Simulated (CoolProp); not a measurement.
A single-stage vapour-compression cycle with the fluid: evaporating at 285.15 K (dew point), condensing at 342.15 K (bubble point), superheat 0 K, subcooling 2 K, compressor efficiency 0.6, no pressure losses. The same conditions are run with several fluids, on thermodynamics alone (safety and materials aside).

The numbers come from the reference Helmholtz-energy equation of state of each fluid (vinyl chloride: Thol 2022; R1233zd(E): Akasaka 2022; 1-butene: Lemmon 2005; R365MFC: Lemmon 2016; R22: Kamei 1995; R1234yf: Lemmon 2022) in CoolProp.

```tsv
fluid	cooling COP	pressure ratio	discharge temperature (K)	refrigerating effect (kJ/kg)	volumetric capacity (kJ/m³)
vinyl chloride	2.45	…	401.7	247	1810
R1233zd(E)	2.34	6.24	360.5	…	593
1-butene	2.28	4.78	361.3	242	…
R365MFC	2.25	7.91	…	124	257
R22	…	4.06	388.0	121	3700
R1234yf	1.77	4.30	…	…	1910
```

Q: Fill in the missing entries.

A: 
- vinyl chloride, pressure ratio: 4.66
- R1233zd(E), refrigerating effect (kJ/kg): 130
- 1-butene, volumetric capacity (kJ/m³): 1200
- R365MFC, discharge temperature (K): 344.2
- R22, cooling COP: 2.07
- R1234yf, discharge temperature (K): 351.6
- R1234yf, refrigerating effect (kJ/kg): 74.0
